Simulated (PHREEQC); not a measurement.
KOH is added in steps, without added water, to 1 kg of water holding 0.028 mol/kgw CdCl2, 0.0001 mol/kgw CuCl2 and 0.0013 mol/kgw NaHCO3, at 25 °C. Oxygen is held at 0.21 atm. CO2 from the air is kept out. Only these solids could form: Cu(OH)2, Malachite, Atacamite, Cd(OH)2, Otavite, CdOHCl, Halite, Nahcolite, Natron.

Base run: PHREEQC, ion-association model, wateq4f.dat. Each further column changes one thing. The table gives pH.

```csv
KOH added (mol),base,NaHCO3 from 0.0013 to 0.00117 mol/kgw,CdCl2 from 0.028 to 0.28 mol/kgw,diluted 2-fold with water,no solid may form
0,5.06,5.09,4.91,5.28,7.03
0.006094,7.48,7.48,6.42,7.98,9.07
0.01219,7.62,7.62,6.43,8.33,9.50
0.02031,7.92,7.93,6.45,8.45,9.97
0.02641,8.54,8.54,6.46,8.82,10.35
0.0325,8.61,8.60,6.47,11.50,10.76
0.03859,8.67,8.66,6.48,11.91,11.11
0.04469,8.72,8.72,6.49,12.12,11.39
0.05281,8.79,8.78,6.51,12.29,11.68
0.05891,11.20,11.19,6.52,12.38,11.84
0.065,11.77,11.78,6.53,12.46,11.98
```

The database's constant for dissolved Cu(OH)2 is higher than later reviews accept.  In at least one series the solution becomes supersaturated in solids that the run did not let form, among them Cu(OH)2, Malachite, Atacamite, Cd(OH)2, Otavite.
